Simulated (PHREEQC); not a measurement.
A made-up water analysis in mg/kgw, 80 °C, pH 6.27, pe 11.6:

```json
[
 {"constituent": "Na", "mg/kgw": "3890"},
 {"constituent": "K", "mg/kgw": "2380"},
 {"constituent": "Ca", "mg/kgw": "189"},
 {"constituent": "Mg", "mg/kgw": "1090"},
 {"constituent": "Cl", "mg/kgw": "8260"},
 {"constituent": "S(6) as SO4", "mg/kgw": "4410"},
 {"constituent": "Alkalinity as HCO3", "mg/kgw": "475"},
 {"constituent": "Sr", "mg/kgw": "172"},
 {"constituent": "Li", "mg/kgw": "0.805"}
]
```

Valence states are taken as typed.

Equilibrium calculation in PHREEQC: ion-association model, phreeqc.dat.

No solid was allowed to form.

Question: Order these Mg species by the share of Mg that they hold, largest first: Mg+2, MgHCO3+, MgSO4.

Answer: Mg+2 (56 %), MgSO4 (42 %), MgHCO3+ (1.9 %)

The pH is 6.27 and the ionic strength 0.333 mol/kgw. Saturation is exceeded, for instance for Celestite; the values hold only as long as no solid forms. Away from 25 °C the constants follow the database's enthalpies or fits; those with neither stay at their 25 °C values.
